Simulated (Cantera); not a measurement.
Feed: 1 mol CCl₄, 0.23 mol H₂, equilibrated at 2850 K and 1.00 bar.

Equilibrium computed with Cantera from the NASA thermochemical tables; the gas is ideal and each condensed phase is pure. Candidate condensed phases: C, C₆H₆, C₇H₈, C₈H₁₈; 91 gas species. The tables' values for CCl are old estimates; treat these amounts as uncertain. Rates play no part.

Base state: Cl 0.869, HCl 0.115, Cl₂ 0.0142, H 0.000865, C₂Cl₂ 0.000403, C₂HCl 8.55e-5, H₂ 7.90e-5, CCl₂ 6.46e-5 (mole fractions); condensed: C(graphite).

What changes in the equilibrium state with this change: pressure from 1.00 bar to 30.0 mbar?


```tsv
species	before	after
Cl	0.869	0.886
HCl	0.115	0.0875
H	0.000865	0.0214
Cl₂	0.0142	0.000443
C	1.13e-5	0.000376
C₅	6.55e-7	2.18e-5
C(graphite), mol	0.995	0.970
```

What changes in the equilibrium state with this change: H₂ from 0.23 to 3.4 mol?


| species | before | after |
|---|---|---|
| HCl | 0.115 | 0.610 |
| H₂ | 7.90e-5 | 0.249 |
| Cl | 0.869 | 0.0818 |
| Cl₂ | 0.0142 | 0.000126 |
| H | 0.000865 | 0.0485 |
| CH₃ | <1e-9 | 1.84e-5 |
| C₂H₂ (acetylene) | 3.11e-6 | 0.00979 |
| C₂H₂ (vinylidene) | 6.80e-9 | 2.14e-5 |
| C₄H₂ | 5.09e-8 | 0.000160 |
| C₂Cl₂ | 0.000403 | 3.57e-6 |
| C(graphite), mol | 0.995 | 0.873 |

What changes in the equilibrium state with this change: pressure from 1.00 bar to 31.0 Pa?


| species | before | after |
|---|---|---|
| Cl | 0.869 | 0.819 |
| H | 0.000865 | 0.0903 |
| C₃ | 5.78e-5 | 0.0544 |
| HCl | 0.115 | 0.00352 |
| Cl₂ | 0.0142 | 3.90e-6 |
| C | 1.13e-5 | 0.0241 |
| C₂Cl₂ | 0.000403 | 4.88e-8 |
| CCl₂ | 6.46e-5 | 1.18e-8 |
| C₂ | 5.70e-6 | 0.00808 |
| C₄ | 1.24e-7 | 7.77e-5 |
| C₅ | 6.55e-7 | 0.000271 |
| C(graphite), mol | 0.995 | 0 |
